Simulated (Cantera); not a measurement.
A Cantera script and what it prints.

```python
import numpy as np
import cantera as ct

gas_names = """
    C CF CF2 CF3 CF4 C2 C2F2 C2F4 C3 C4 C5 F F2
""".split()
cond_names = """
    C(gr)
""".split()


def load(file, names, dense=False):
    # The tables refer to 1 bar. Condensed volumes are neglected.
    table = {s.name: s for s in ct.Species.list_from_file(file)}
    out = []
    for n in names:
        d = dict(table[n].input_data)
        d["thermo"] = dict(d["thermo"], **{"reference-pressure": 1e5})
        if dense:
            d["equation-of-state"] = {"model": "constant-volume", "density": "1e6 g/cm^3"}
        out.append(ct.Species.from_dict(d))
    return out


gas = ct.Solution(thermo="ideal-gas", species=load("nasa_gas.yaml", gas_names))
cond = {s.name: ct.Solution(thermo="fixed-stoichiometry", species=[s], name=s.name)
        for s in load("nasa_condensed.yaml", cond_names, dense=True)}
atoms = {
    'C2F6': {'C': 2, 'F': 6},
    'F2': {'F': 2},
}
top_T = {'C(gr)': 4500}  # K; cautious upper limits of use, not melting points


def equilibrate(T, P, feed):
    n = {}
    for name, mol in feed.items():
        for a, k in atoms[name].items():
            n[a] = n.get(a, 0.0) + k * mol
    gas.TPX = T, P, n
    mass = sum(n.values()) * gas.mean_molecular_weight
    gas.equilibrate("TP")
    valid = [c for c in cond.values() if c.min_temp <= T <= top_T.get(c.name, c.max_temp)]
    mix = ct.Mixture([(gas, mass / gas.mean_molecular_weight)] + [(c, 0.0) for c in valid])
    mix.T, mix.P = T, P
    mix.equilibrate("TP", solver="vcs", rtol=1e-11, max_steps=5000)
    return mix


results = []
feed = {'C2F6': 1, 'F2': 1.3}  # mol
T = 1625  # K
for P in [1, 4.2, 18, 75, 320, 1300, 5600, 24000, 100000]:
    mix = equilibrate(T, P, feed)
    results.append((T, P, feed, dict(zip(mix.species_names, mix.species_moles))))

top = {s: max(r[3][s] / sum(r[3][g] for g in gas_names) for r in results) for s in gas_names}
cols = sorted((s for s in top if top[s] > 0.001), key=lambda s: -top[s])[:8]
seen = [c for c in cond_names if any(r[3].get(c, 0) > 1e-12 for r in results)]
print("log10 of partial pressures in bar; condensed amounts in mol")
print(f"{'P/Pa':>10s}" + "".join(f"{s[:9]:>10s}" for s in cols + seen))
for T, P, feed, n in results:
    ng = sum(n[g] for g in gas_names)
    print(f"{P:10.4g}" + "".join(f"{np.log10(max(n[s] / ng * P / 1e5, 1e-99)):10.3f}" for s in cols)
          + "".join(f"{n.get(c, 0):10.4g}" for c in seen))
```

It prints:

```
log10 of partial pressures in bar; condensed amounts in mol
      P/Pa       CF4         F       CF2        F2
         1    -5.123    -5.619    -7.221   -12.557
       4.2    -4.491    -5.012    -7.803   -11.344
        18    -3.859    -4.381    -8.432   -10.082
        75    -3.239    -3.762    -9.051    -8.843
       320    -2.609    -3.132    -9.681    -7.583
      1300    -2.000    -2.523   -10.290    -6.365
      5600    -1.366    -1.889   -10.923    -5.097
   2.4e+04    -0.733    -1.259   -11.552    -3.836
     1e+05    -0.113    -0.645   -12.159    -2.609
```

Method: chemical equilibrium by Gibbs-energy minimisation in Cantera with the NASA 1993 tables (ideal gas, pure condensed phases). The feed counts by its element totals alone. Gases not in the tables: C2F6 and larger saturated fluorocarbons.
